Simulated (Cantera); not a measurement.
Charge: 1 mol CO, 0.65 mol NH₃, 2.8 mol H₂, at 1452 °C and 0.000710 bar.

Method: chemical equilibrium by Gibbs-energy minimisation in Cantera with the NASA 1993 tables (ideal gas, pure condensed phases). Candidate condensed phases: C, C₆H₆, C₇H₈, C₈H₁₈, H₂O; 136 gas species. Rates play no part.

Base state: H₂ 0.735, CO 0.195, N₂ 0.0635, H 0.00598 (mole fractions); condensed: gas only.

### Question
What changes in the equilibrium state with this change: temperature from 1452 °C to 1527 °C?

### Answer
| species | before | after |
|---|---|---|
| H₂ | 0.735 | 0.730 |
| CO | 0.195 | 0.195 |
| N₂ | 0.0635 | 0.0634 |
| H | 0.00598 | 0.0115 |
